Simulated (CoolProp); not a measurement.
A simple Rankine cycle with acetone: condensing at 299.15 K, boiler at 1.53 MPa, turbine inlet 478.5 K, turbine efficiency 0.85, pump efficiency 0.6, no recuperator. Each further row changes one setting.

The numbers come from the reference Helmholtz-energy equation of state, Lemmon 2006 in CoolProp. It is a short technical equation, of lower accuracy than the large ones.

```json
[
 {"case": "as stated", "thermal efficiency (%)": "22.2", "net work (kJ/kg)": "170", "heat in (kJ/kg)": "768", "turbine exit temperature (K)": "344.7", "volume ratio over the turbine": "41.3"},
 {"case": "turbine inlet 498.5 K", "thermal efficiency (%)": "22.4", "net work (kJ/kg)": "182", "heat in (kJ/kg)": "811", "turbine exit temperature (K)": "366.0", "volume ratio over the turbine": "40.8"},
 {"case": "condensing temperature 291.15 K", "thermal efficiency (%)": "23.4", "net work (kJ/kg)": "184", "heat in (kJ/kg)": "785", "turbine exit temperature (K)": "334.8", "volume ratio over the turbine": "57.3"},
 {"case": "boiler pressure 1.07 MPa", "thermal efficiency (%)": "20.8", "net work (kJ/kg)": "163", "heat in (kJ/kg)": "785", "turbine exit temperature (K)": "360.8", "volume ratio over the turbine": "28.3"},
 {"case": "turbine efficiency 0.75", "thermal efficiency (%)": "19.5", "net work (kJ/kg)": "150", "heat in (kJ/kg)": "768", "turbine exit temperature (K)": "358.5", "volume ratio over the turbine": "43.1"}
]
```
